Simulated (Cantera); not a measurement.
Source: NASA polynomial tables (part measured, part estimated), evaluated in Cantera. Values are per mole of reaction as written; species without (g) are pure solids or liquids, kept so even where they would boil at 1 bar.

Task: Between 1148 and 1848 K, where is each reaction favourable under standard conditions?
- 3 NO₂(g) + 5 Cr₂N ⇌ 8 CrN + 2 CrO₃(g)
- 2 CrO₃(g) + 3 N(g) ⇌ 2 Cr + 3 NO₂(g)

Result: 
- 3 NO₂(g) + 5 Cr₂N ⇌ 8 CrN + 2 CrO₃(g): ΔG° is -770 kJ at 1148 K and -619 kJ at 1848 K; it stays negative (K > 1). ΔH° is -1052 kJ and ΔS° -235 J/K at 1848 K.
- 2 CrO₃(g) + 3 N(g) ⇌ 2 Cr + 3 NO₂(g): ΔG° is -462 kJ at 1148 K and -299 kJ at 1848 K; it stays negative (K > 1). ΔH° is -717 kJ and ΔS° -227 J/K at 1848 K.
